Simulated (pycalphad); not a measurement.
CALPHAD calculation (pycalphad, COST 507 light-alloy database (1999)), 1 atm. These are 1990s assessments: newer ones move some temperatures and phases. Kinetics are ignored, which matters at the lower temperatures.

Which phases does Si-81 at.% V hold at 618 K, with what compositions and amounts?

SIV3 with 75.4 at.% V and BCC_A2 with 99.99 at.% V. The lever rule gives (81 − 75.4)/(100.0 − 75.4) = 0.23 of BCC_A2 and 0.77 of SIV3.

Which phases does Si-60 at.% V hold at 1362 K, with what compositions and amounts?

SI2V with 33.3 at.% V and SI3V5 with 62.5 at.% V. The lever rule gives (60 − 33.3)/(62.5 − 33.3) = 0.91 of SI3V5 and 0.09 of SI2V.

Which phases does Si-93 at.% V hold at 1440 K, with what compositions and amounts?

SIV3 with 79.8 at.% V and BCC_A2 with 97.5 at.% V. The lever rule gives (93 − 79.8)/(97.5 − 79.8) = 0.75 of BCC_A2 and 0.25 of SIV3.

Which phases does Si-60 at.% V hold at 1793 K, with what compositions and amounts?

SI5V6 with 54.5 at.% V and SI3V5 with 62.5 at.% V. The lever rule gives (60 − 54.5)/(62.5 − 54.5) = 0.69 of SI3V5 and 0.31 of SI5V6.

Database names, with the compositions (at.%) that they take in these runs: SI3V5: V 62 Si 38; SIV3: V 75-80 Si 20-25; SI2V: Si 67 V 33; SI5V6: V 55 Si 45. BCC_A2 is bcc.
